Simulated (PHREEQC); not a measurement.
Part of a PHREEQC output (ion-association model, phreeqc.dat) (species under 1e-09 mol/kgw left out):

```
Initial solution 1.

-----------------------------Solution composition------------------------------

	Elements           Molality       Moles

	Ca                1.000e-03   1.000e-03
	Cl                2.000e-03   2.000e-03
	F                 1.300e-02   1.300e-02

----------------------------Description of solution----------------------------

                                       pH  =   2.577      Charge balance
                                       pe  =   4.000
    Specific Conductance (µS/cm,  25°C)  = 1336
                        Density (g/cm³)  =   0.99727
                               Volume (L)  =   1.00311
                        Activity of water  =   1.000
                 Ionic strength (mol/kgw)  =   5.853e-03
                       Mass of water (kg)  =   1.000e+00
                 Total alkalinity (eq/kg)  =  -1.300e-02
                       Temperature (°C)  =  25.00
                  Electrical balance (eq)  =  -5.512e-13
 Percent error, 100*(Cat-|An|)/(Cat+|An|)  =  -0.00
                               Iterations  =   7
                                  Total H  = 1.110254e+02
                                  Total O  = 5.550622e+01

----------------------------Distribution of species----------------------------

                                               Log       Log       Log    mole V
   Species          Molality    Activity  Molality  Activity     Gamma  cm³/mol

   H+              2.853e-03   2.651e-03    -2.545    -2.577    -0.032      0.00
   H2O             5.551e+01   9.997e-01     1.744    -0.000     0.000     18.07
Ca            1.000e-03
   Ca+2            1.000e-03   7.283e-04    -3.000    -3.138    -0.138    -18.00
Cl            2.000e-03
   Cl-             2.000e-03   1.842e-03    -2.699    -2.735    -0.036     18.12
F             1.300e-02
   HF              1.004e-02   1.006e-02    -1.998    -1.998     0.001     12.50
   F-              2.747e-03   2.529e-03    -2.561    -2.597    -0.036     -1.27
   HF2-            1.058e-04   9.757e-05    -3.975    -4.011    -0.035     22.10

------------------------------Saturation indices-------------------------------

  Phase               SI** log IAP   log K(298 K,   1 atm)

  Fluorite          2.27     -8.33  -10.60  CaF2
  H2(g)           -13.20    -16.30   -3.10  H2
  H2O(g)           -1.50     -0.00    1.50  H2O
  O2(g)           -56.88    -59.77   -2.89  O2

**For a gas, SI = log10(fugacity). Fugacity = pressure * phi / 1 atm.
  For ideal gases, phi = 1.
```

Problem. What share of the F does its main species hold, and what mean charge does dissolved F carry?

Solution. HF holds 77 % of the F; over all its species the charge per F is -0.22.

This is a speciation only: nothing precipitates in the calculation. Saturation is exceeded, for instance for Fluorite; the values hold only as long as no solid forms. Species that the database lacks are ignored. Rows of some solids may be left out of the saturation table. The pe isn't typed and stays at its default of 4, so the indices of metals, sulfur and redox gases mean little.
